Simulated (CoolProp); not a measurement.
A single-stage vapour-compression cycle with the fluid: evaporating at 258.15 K (dew point), condensing at 293.15 K (bubble point), superheat 2 K, subcooling 2 K, compressor efficiency 0.6, no pressure losses. The same conditions are run with several fluids, on thermodynamics alone (safety and materials aside).

Model: reference Helmholtz-energy equation of state of each fluid (trans-2-butene: Lemmon 2005; sulfur dioxide: Gao 2016; R124: de Vries 1995; CF3OCH3 (HFE-143m): Akasaka 2012; isobutane: Bücker 2006; R1132(E): Akasaka 2024), in CoolProp.

| fluid | cooling COP | pressure ratio | discharge temperature (K) | refrigerating effect (kJ/kg) | volumetric capacity (kJ/m³) |
|---|---|---|---|---|---|
| trans-2-butene | 3.98 | 3.76 | 320.0 | 349 | 492 |
| sulfur dioxide | 3.89 | 4.10 | [?] | 350 | 856 |
| R124 | [?] | 3.67 | [?] | 133 | 776 |
| CF3OCH3 (HFE-143m) | 3.83 | 3.40 | 313.8 | 164 | 1180 |
| isobutane | 3.89 | 3.39 | 311.1 | 295 | 733 |
| R1132(E) | 3.71 | 2.92 | 329.9 | 213 | 3480 |

**Question.** Complete the blanks.

**Answer.** 
- sulfur dioxide, discharge temperature (K): 401.3
- R124, cooling COP: 3.87
- R124, discharge temperature (K): 312.5
